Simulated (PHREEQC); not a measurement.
Part of a PHREEQC output (ion-association model, phreeqc.dat) (species under 1e-09 mol/kgw left out):

```
Initial solution 1.

-----------------------------Solution composition------------------------------

	Elements           Molality       Moles

	C(4)              8.600e-05   8.600e-05
	Mg                1.100e-02   1.100e-02
	Na                8.600e-05   8.600e-05
	S(6)              1.100e-02   1.100e-02

----------------------------Description of solution----------------------------

                                       pH  =   7.756      Charge balance
                                       pe  =   4.000
    Specific Conductance (µS/cm,  25°C)  = 1571
                        Density (g/cm³)  =   0.99839
                               Volume (L)  =   1.00294
                        Activity of water  =   1.000
                 Ionic strength (mol/kgw)  =   2.945e-02
                       Mass of water (kg)  =   1.000e+00
                 Total alkalinity (eq/kg)  =   8.600e-05
                       Total CO2 (mol/kg)  =   8.600e-05
                       Temperature (°C)  =  25.00
                  Electrical balance (eq)  =   1.777e-10
 Percent error, 100*(Cat-|An|)/(Cat+|An|)  =   0.00
                               Iterations  =   5
                                  Total H  = 1.110125e+02
                                  Total O  = 5.555047e+01

----------------------------Distribution of species----------------------------

                                               Log       Log       Log    mole V
   Species          Molality    Activity  Molality  Activity     Gamma  cm³/mol

   OH-             6.825e-07   5.768e-07    -6.166    -6.239    -0.073     -3.94
   H+              2.005e-08   1.754e-08    -7.698    -7.756    -0.058      0.00
   H2O             5.551e+01   9.997e-01     1.744    -0.000     0.000     18.07
C(4)          8.600e-05
   HCO3-           7.860e-05   6.735e-05    -4.105    -4.172    -0.067     24.88
   MgHCO3+         3.735e-06   3.168e-06    -5.428    -5.499    -0.071      5.58
   CO2             2.639e-06   2.657e-06    -5.579    -5.576     0.003     34.43
   MgCO3           6.861e-07   6.908e-07    -6.164    -6.161     0.003    -17.09
   CO3-2           3.340e-07   1.801e-07    -6.476    -6.745    -0.268     -4.73
   NaHCO3          2.709e-09   2.727e-09    -8.567    -8.564     0.003      1.80
Mg            1.100e-02
   Mg+2            7.339e-03   4.021e-03    -2.134    -2.396    -0.261    -21.43
   MgSO4           3.655e-03   3.680e-03    -2.437    -2.434     0.003      5.84
   MgHCO3+         3.735e-06   3.168e-06    -5.428    -5.499    -0.071      5.58
   MgOH+           9.641e-07   8.319e-07    -6.016    -6.080    -0.064     (0)
   MgCO3           6.861e-07   6.908e-07    -6.164    -6.161     0.003    -17.09
Na            8.600e-05
   Na+             8.435e-05   7.200e-05    -4.074    -4.143    -0.069     -1.28
   NaSO4-          1.644e-06   1.409e-06    -5.784    -5.851    -0.067     14.97
   NaHCO3          2.709e-09   2.727e-09    -8.567    -8.564     0.003      1.80
S(6)          1.100e-02
   SO4-2           7.343e-03   3.905e-03    -2.134    -2.408    -0.274     15.04
   MgSO4           3.655e-03   3.680e-03    -2.437    -2.434     0.003      5.84
   NaSO4-          1.644e-06   1.409e-06    -5.784    -5.851    -0.067     14.97
   HSO4-           7.828e-09   6.659e-09    -8.106    -8.177    -0.070     40.41

------------------------------Saturation indices-------------------------------

  Phase               SI** log IAP   log K(298 K,   1 atm)

  CO2(g)           -4.11     -5.58   -1.47  CO2
  H2(g)           -23.56    -26.66   -3.10  H2
  H2O(g)           -1.50     -0.00    1.50  H2O
  O2(g)           -36.16    -39.06   -2.89  O2

**For a gas, SI = log10(fugacity). Fugacity = pressure * phi / 1 atm.
  For ideal gases, phi = 1.
```

**Question.** What share of the Mg does its main species hold, and what mean charge does dissolved Mg carry?

**Answer.** Mg+2 holds 67 % of the Mg; over all its species the charge per Mg is 1.33.

No solid was allowed to form. Species that the database lacks are ignored. Rows of some solids may be left out of the saturation table. The pe isn't typed and stays at its default of 4, so the indices of metals, sulfur and redox gases mean little.
